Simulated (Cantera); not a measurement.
A Cantera script and its output.

```python
import numpy as np
import cantera as ct

gas = ct.Solution("gri30.yaml")


def delay(T, t_max=10):
    gas.TPX = T, 100000, {'C2H4': 1, 'O2': 3.85, 'N2': 14.6}
    reactor = ct.IdealGasReactor(gas, clone=False)
    net = ct.ReactorNet([reactor])
    net.rtol, net.atol = 1e-8, 1e-16
    while net.time < t_max:
        t_old, T_old = net.time, reactor.T
        net.step()
        if reactor.T > T + 400:  # ignition: a rise of 400 K
            return t_old + (T + 400 - T_old) / (reactor.T - T_old) * (net.time - t_old)
    return np.nan


taus = []
for T in [1075, 1150, 1225, 1300, 1375, 1450]:
    taus.append(delay(T))
    print(f"T0 = {T:6g} K   tau = {taus[-1]:.4e} s")
```

Result:

```
T0 =   1075 K   tau = 1.3107e-02 s
T0 =   1150 K   tau = 1.3227e-03 s
T0 =   1225 K   tau = 2.4152e-04 s
T0 =   1300 K   tau = 1.0495e-04 s
T0 =   1375 K   tau = 6.1846e-05 s
T0 =   1450 K   tau = 4.1466e-05 s
```

Computed with Cantera and GRI-Mech 3.0 (53 species, 325 reactions). GRI-Mech 3.0 was tuned for natural gas; its chemistry of ethylene as a main component is partial and can be far from experiment.
